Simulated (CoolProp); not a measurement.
A single-stage vapour-compression cycle with CF3OCH3 (HFE-143m): evaporating at 275.15 K (dew point), condensing at 306.15 K (bubble point), superheat 0 K, subcooling 2 K, compressor efficiency 0.7, no pressure losses. Each further row changes one setting.

Computed with CoolProp (reference Helmholtz-energy equation of state, Akasaka 2012).

```json
[
 {"case": "as stated", "cooling COP": "5.37", "pressure ratio": "2.62", "discharge temperature (K)": "314.5", "refrigerating effect (kJ/kg)": "154", "volumetric capacity (kJ/m³)": "2060"},
 {"case": "evaporating temperature 280.15 K", "cooling COP": "6.67", "pressure ratio": "2.21", "discharge temperature (K)": "312.9", "refrigerating effect (kJ/kg)": "158", "volumetric capacity (kJ/m³)": "2480"},
 {"case": "condensing temperature 301.15 K", "cooling COP": "6.59", "pressure ratio": "2.27", "discharge temperature (K)": "308.6", "refrigerating effect (kJ/kg)": "162", "volumetric capacity (kJ/m³)": "2160"},
 {"case": "subcooling 7 K", "cooling COP": "5.63", "pressure ratio": "2.62", "discharge temperature (K)": "314.5", "refrigerating effect (kJ/kg)": "162", "volumetric capacity (kJ/m³)": "2160"},
 {"case": "superheat 10 K", "cooling COP": "5.41", "pressure ratio": "2.62", "discharge temperature (K)": "324.8", "refrigerating effect (kJ/kg)": "164", "volumetric capacity (kJ/m³)": "2080"},
 {"case": "compressor efficiency 0.6", "cooling COP": "4.60", "pressure ratio": "2.62", "discharge temperature (K)": "318.8", "refrigerating effect (kJ/kg)": "154", "volumetric capacity (kJ/m³)": "2060"}
]
```
